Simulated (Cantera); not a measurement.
## Ignition delay

Mixture: C2H4 : O2 : N2 = 1 : 4.84 : 18.2 (molar parts), equivalence ratio 0.62, at 1.28 atm, adiabatic and at constant volume. Ignition delay is the time to a rise of 400 K.

Model: GRI-Mech 3.0 (53 species, 325 reactions), integrated in Cantera. GRI-Mech 3.0 was tuned for natural gas; its chemistry of ethylene as a main component is partial and can be far from experiment. Where the delays flatten at high temperature, the 400 K rule measures the pace of heat release, not the induction time.

```tsv
T0 (K)	delay (ms)
1275	0.117
1350	0.0628
1425	0.0403
1500	0.0283
1575	0.0210
1650	0.0162
1725	0.0129
1800	0.0104
```

The apparent activation energy between 1650 and 1800 K comes out as 73 kJ/mol.
